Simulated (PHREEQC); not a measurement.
PHREEQC input (ion-association model, wateq4f.dat):

```
SOLUTION 1
  temp 30
  units mol/kgw
  pH 7 charge
  Cl 0.0026
  Cs 0.0026
  Br 3.1e-05
  Na 3.1e-05
END
```

Output (species under 1e-08 mol/kgw left out):

```
Initial solution 1.

-----------------------------Solution composition------------------------------

	Elements           Molality       Moles

	Br                3.100e-05   3.100e-05
	Cl                2.600e-03   2.600e-03
	Cs                2.600e-03   2.600e-03
	Na                3.100e-05   3.100e-05

----------------------------Description of solution----------------------------

                                       pH  =   6.919      Charge balance
                                       pe  =   4.000
                        Activity of water  =   1.000
                 Ionic strength (mol/kgw)  =   2.631e-03
                       Mass of water (kg)  =   1.000e+00
                 Total alkalinity (eq/kg)  =   5.956e-21
                       Temperature (°C)  =  30.00
                  Electrical balance (eq)  =  -1.952e-15
 Percent error, 100*(Cat-|An|)/(Cat+|An|)  =  -0.00
                               Iterations  =   3
                                  Total H  = 1.110124e+02
                                  Total O  = 5.550622e+01

----------------------------Distribution of species----------------------------

                                               Log       Log       Log    mole V
   Species          Molality    Activity  Molality  Activity     Gamma  cm³/mol

   OH-             1.271e-07   1.200e-07    -6.896    -6.921    -0.025     (0)
   H+              1.271e-07   1.206e-07    -6.896    -6.919    -0.023      0.00
   H2O             5.551e+01   9.999e-01     1.744    -0.000     0.000     18.09
Br            3.100e-05
   Br-             3.100e-05   2.929e-05    -4.509    -4.533    -0.025     (0)
Cl            2.600e-03
   Cl-             2.600e-03   2.455e-03    -2.585    -2.610    -0.025     (0)
Cs            2.600e-03
   Cs+             2.600e-03   2.456e-03    -2.585    -2.610    -0.025     (0)
Na            3.100e-05
   Na+             3.100e-05   2.930e-05    -4.509    -4.533    -0.025     (0)

------------------------------Saturation indices-------------------------------

  Phase               SI** log IAP   log K(303 K,   1 atm)

  H2(g)           -21.84    -25.01   -3.17  H2
  H2O(g)           -1.38     -0.00    1.38  H2O
  Halite           -8.74     -7.14    1.59  NaCl
  O2(g)           -37.85    -40.78   -2.93  O2

**For a gas, SI = log10(fugacity). Fugacity = pressure * phi / 1 atm.
  For ideal gases, phi = 1.
```

This is a speciation only: nothing precipitates in the calculation. Species that the database lacks are ignored. Rows of some solids may be left out of the saturation table. The pe isn't typed and stays at its default of 4, so the indices of metals, sulfur and redox gases mean little.
